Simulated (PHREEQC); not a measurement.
PHREEQC input (ion-association model, wateq4f.dat):

```
SOLUTION 1
  temp 44
  units mol/kgw
  pH 7 charge
  Cl 0.001164
  Na 0.0011
  Ni 3.2e-05
END
```

Output (species under 1e-08 mol/kgw left out):

```
Initial solution 1.

-----------------------------Solution composition------------------------------

	Elements           Molality       Moles

	Cl                1.164e-03   1.164e-03
	Na                1.100e-03   1.100e-03
	Ni                3.200e-05   3.200e-05

----------------------------Description of solution----------------------------

                                       pH  =   6.650      Charge balance
                                       pe  =   4.000
                        Activity of water  =   1.000
                 Ionic strength (mol/kgw)  =   1.196e-03
                       Mass of water (kg)  =   1.000e+00
                 Total alkalinity (eq/kg)  =  -2.480e-19
                       Temperature (°C)  =  44.00
                  Electrical balance (eq)  =   9.092e-20
 Percent error, 100*(Cat-|An|)/(Cat+|An|)  =   0.00
                               Iterations  =   4
                                  Total H  = 1.110124e+02
                                  Total O  = 5.550622e+01

----------------------------Distribution of species----------------------------

                                               Log       Log       Log    mole V
   Species          Molality    Activity  Molality  Activity     Gamma  cm³/mol

   H+              2.328e-07   2.241e-07    -6.633    -6.650    -0.017      0.00
   OH-             1.716e-07   1.648e-07    -6.766    -6.783    -0.018     (0)
   H2O             5.551e+01   1.000e+00     1.744    -0.000     0.000     18.19
Cl            1.164e-03
   Cl-             1.164e-03   1.118e-03    -2.934    -2.952    -0.018     (0)
   NiCl+           7.929e-08   7.616e-08    -7.101    -7.118    -0.017     (0)
Na            1.100e-03
   Na+             1.100e-03   1.057e-03    -2.959    -2.976    -0.017     (0)
Ni            3.200e-05
   Ni+2            3.186e-05   2.713e-05    -4.497    -4.567    -0.070     (0)
   NiCl+           7.929e-08   7.616e-08    -7.101    -7.118    -0.017     (0)
   NiOH+           6.107e-08   5.866e-08    -7.214    -7.232    -0.017     (0)

------------------------------Saturation indices-------------------------------

  Phase               SI** log IAP   log K(317 K,   1 atm)

  Bunsenite        -2.67      8.73   11.40  NiO
  H2(g)           -21.30    -24.53   -3.23  H2
  H2O(g)           -1.05     -0.00    1.05  H2O
  Halite           -7.55     -5.93    1.62  NaCl
  Ni(OH)2          -3.40      8.73   12.14  Ni(OH)2
  O2(g)           -34.56    -37.56   -3.00  O2

**For a gas, SI = log10(fugacity). Fugacity = pressure * phi / 1 atm.
  For ideal gases, phi = 1.
```

Precipitation was switched off in this run. Away from 25 °C the constants follow the database's enthalpies or fits; those with neither stay at their 25 °C values. Rows of some solids may be left out of the saturation table. The pe isn't typed and stays at its default of 4, so the indices of metals, sulfur and redox gases mean little. Solids whose constants lack an enthalpy keep their 25 °C log K in the table.
